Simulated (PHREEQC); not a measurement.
PHREEQC input (ion-association model, phreeqc.dat):

```
SOLUTION 1
  temp 25
  units mol/kgw
  pH 7 charge
  S(6) 0.013
  Zn 0.013
  Cl 0.25
  Na 0.25
END
```

Output (species under 1e-10 mol/kgw left out):

```
Initial solution 1.

-----------------------------Solution composition------------------------------

	Elements           Molality       Moles

	Cl                2.500e-01   2.500e-01
	Na                2.500e-01   2.500e-01
	S(6)              1.300e-02   1.300e-02
	Zn                1.300e-02   1.300e-02

----------------------------Description of solution----------------------------

                                       pH  =   5.481      Charge balance
                                       pe  =   4.000
    Specific Conductance (µS/cm,  25°C)  = 25228
                        Density (g/cm³)  =   1.00930
                               Volume (L)  =   1.00734
                        Activity of water  =   0.991
                 Ionic strength (mol/kgw)  =   2.869e-01
                       Mass of water (kg)  =   1.000e+00
                 Total alkalinity (eq/kg)  =   7.229e-13
                       Temperature (°C)  =  25.00
                  Electrical balance (eq)  =   4.606e-11
 Percent error, 100*(Cat-|An|)/(Cat+|An|)  =   0.00
                               Iterations  =   5
                                  Total H  = 1.110124e+02
                                  Total O  = 5.555822e+01

----------------------------Distribution of species----------------------------

                                               Log       Log       Log    mole V
   Species          Molality    Activity  Molality  Activity     Gamma  cm³/mol

   H+              4.212e-06   3.301e-06    -5.376    -5.481    -0.106      0.00
   OH-             4.485e-09   3.039e-09    -8.348    -8.517    -0.169     -3.32
   H2O             5.551e+01   9.912e-01     1.744    -0.004     0.000     18.07
Cl            2.500e-01
   Cl-             2.477e-01   1.706e-01    -0.606    -0.768    -0.162     18.54
   ZnCl+           1.690e-03   1.169e-03    -2.772    -2.932    -0.160    -14.65
   ZnCl2           1.955e-04   2.088e-04    -3.709    -3.680     0.029    102.03
   ZnCl3-          5.783e-05   3.998e-05    -4.238    -4.398    -0.160     15.24
   ZnCl4-2         1.304e-05   3.419e-06    -4.885    -5.466    -0.581    147.99
   ZnOHCl          4.041e-06   4.316e-06    -5.394    -5.365     0.029     (0)
Na            2.500e-01
   Na+             2.472e-01   1.809e-01    -0.607    -0.742    -0.135     -0.83
   NaSO4-          2.806e-03   2.032e-03    -2.552    -2.692    -0.140     18.41
S(6)          1.300e-02
   SO4-2           8.775e-03   2.241e-03    -2.057    -2.650    -0.593     16.41
   NaSO4-          2.806e-03   2.032e-03    -2.552    -2.692    -0.140     18.41
   ZnSO4           1.251e-03   1.337e-03    -2.903    -2.874     0.029     21.71
   Zn(SO4)2-2      8.365e-05   2.435e-05    -4.078    -4.614    -0.536     -9.11
   HSO4-           9.793e-07   7.193e-07    -6.009    -6.143    -0.134     40.73
Zn            1.300e-02
   Zn+2            9.703e-03   2.544e-03    -2.013    -2.594    -0.581    -24.38
   ZnCl+           1.690e-03   1.169e-03    -2.772    -2.932    -0.160    -14.65
   ZnSO4           1.251e-03   1.337e-03    -2.903    -2.874     0.029     21.71
   ZnCl2           1.955e-04   2.088e-04    -3.709    -3.680     0.029    102.03
   Zn(SO4)2-2      8.365e-05   2.435e-05    -4.078    -4.614    -0.536     -9.11
   ZnCl3-          5.783e-05   3.998e-05    -4.238    -4.398    -0.160     15.24
   ZnCl4-2         1.304e-05   3.419e-06    -4.885    -5.466    -0.581    147.99
   ZnOHCl          4.041e-06   4.316e-06    -5.394    -5.365     0.029     (0)
   ZnOH+           1.140e-06   8.376e-07    -5.943    -6.077    -0.134     (0)
   Zn(OH)2         2.703e-09   2.887e-09    -8.568    -8.540     0.029     (0)

------------------------------Saturation indices-------------------------------

  Phase               SI** log IAP   log K(298 K,   1 atm)

  H2(g)           -19.01    -22.11   -3.10  H2
  H2O(g)           -1.51     -0.00    1.50  H2O
  Halite           -3.08     -1.51    1.57  NaCl
  O2(g)           -45.27    -48.16   -2.89  O2
  Zn(OH)2(e)       -3.14      8.36   11.50  Zn(OH)2

**For a gas, SI = log10(fugacity). Fugacity = pressure * phi / 1 atm.
  For ideal gases, phi = 1.
```

No solid was allowed to form. Rows of some solids may be left out of the saturation table. The pe isn't typed and stays at its default of 4, so the indices of metals, sulfur and redox gases mean little.
